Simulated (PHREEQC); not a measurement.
Synthetic water in mg/L, 25 °C, pH 4.02, pe 11.8:

```tsv
constituent	mg/L
Na	160
K	46.8
Ca	79.8
Mg	309
Cl	222
S(6) as SO4	699
Ba	0.469
Mn(2)	1.46
```

Valence states are taken as typed.

The numbers come from PHREEQC with the ion-association model, phreeqc.dat.

- ionic strength = 0.0396 mol/kgw
- specific conductance = 2370 µS/cm
- total alkalinity = -0.134 meq/kg
- charge-balance error = 36.2 %

```json
[
 {"species": "Mg+2", "molality": "0.0102", "activity": "0.00521", "log γ": "-0.291"},
 {"species": "Na+", "molality": "0.00690", "activity": "0.00578", "log γ": "-0.077"},
 {"species": "Cl-", "molality": "0.00627", "activity": "0.00520", "log γ": "-0.081"},
 {"species": "SO4-2", "molality": "0.00430", "activity": "0.00212", "log γ": "-0.308"},
 {"species": "MgSO4", "molality": "0.00256", "activity": "0.00258", "log γ": "0.004"},
 {"species": "Ca+2", "molality": "0.00168", "activity": "0.000843", "log γ": "-0.300"},
 {"species": "K+", "molality": "0.00118", "activity": "0.000978", "log γ": "-0.082"},
 {"species": "CaSO4", "molality": "0.000314", "activity": "0.000317", "log γ": "0.004"},
 {"species": "H+", "molality": "0.000111", "activity": "9.55e-5", "log γ": "-0.064"}
]
```

No solid was allowed to form. Saturation is exceeded, for instance for Barite; the values hold only as long as no solid forms. Species that the database lacks are ignored.
